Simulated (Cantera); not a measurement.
Mixture: C₂H₄ : O₂ : N₂ = 1 : 2.31 : 12.2 (molar parts), at 580000 Pa, adiabatic and at constant volume. Ignition delay is the time to a rise of 400 K.

Computed with Cantera and GRI-Mech 3.0 (53 species, 325 reactions). GRI-Mech 3.0 was tuned for natural gas; its chemistry of ethylene as a main component is partial and can be far from experiment.

Question: What does this change do: C2H4 1 to 1.5 parts?

Answer: 
```csv
quantity,before,after
delay at 1250 K,0.268 ms,0.269 ms
delay at 1450 K,11.3 µs,10.5 µs
delay at 1650 K,3.95 µs,3.56 µs
delay at 1850 K,2.12 µs,1.94 µs
delay at 2050 K,1.32 µs,1.24 µs
apparent activation energy between 1850 and 2050 K,75 kJ/mol,71 kJ/mol
```
Where the delays flatten at high temperature, the 400 K rule measures the pace of heat release, not the induction time.

Question: What does this change do: O2 2.31 to 4 parts?

Answer: 
| quantity | before | after |
|---|---|---|
| delay at 1250 K | 0.268 ms | 0.210 ms |
| delay at 1450 K | 11.3 µs | 10.0 µs |
| delay at 1650 K | 3.95 µs | 3.47 µs |
| delay at 1850 K | 2.12 µs | 1.81 µs |
| delay at 2050 K | 1.32 µs | 1.10 µs |
| apparent activation energy between 1850 and 2050 K | 75 kJ/mol | 79 kJ/mol |

Question: What does this change do: C2H4 1 to 0.48 parts?

Answer: 
```
quantity                                               before      after
--------------------------------------------------  ---------  ---------
delay at 1250 K                                      0.268 ms   0.259 ms
delay at 1450 K                                       11.3 µs    14.0 µs
delay at 1650 K                                       3.95 µs    5.20 µs
delay at 1850 K                                       2.12 µs    2.77 µs
delay at 2050 K                                       1.32 µs    1.69 µs
apparent activation energy between 1850 and 2050 K  75 kJ/mol  77 kJ/mol
```
